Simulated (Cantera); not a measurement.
Charge: 1 mol Si3N4, 0.043 mol N2, equilibrated at 2427 °C and 1.33 mbar.

Equilibrium computed with Cantera from the NASA thermochemical tables; the gas is ideal and each condensed phase is pure. Candidate condensed phases: Si, Si3N4; 7 gas species. The tables' values for SiN are old estimates; treat these amounts as uncertain. The numbers say what is thermodynamically allowed, not how fast it happens.

Base state: Si 0.593, N2 0.405, SiN 0.00105, Si2 0.000866, Si2N 3.42e-5, N 2.83e-5 (mole fractions); condensed: gas only.

Q: What changes in the equilibrium state with this change: 0.068 mol HF added?

A: 
| species | before | after |
|---|---|---|
| Si | 0.593 | 0.573 |
| N2 | 0.405 | 0.400 |
| H | 0 | 0.0128 |
| SiF | 0 | 0.0108 |
| SiF2 | 0 | 0.000973 |
| HF | 0 | 0.000321 |
| F | 0 | 0.000205 |
| H2 | 0 | 6.80e-5 |
| SiH | 0 | 3.44e-5 |
The tables' values for SiF, SiN, SiF2 are old estimates; treat these amounts as uncertain.
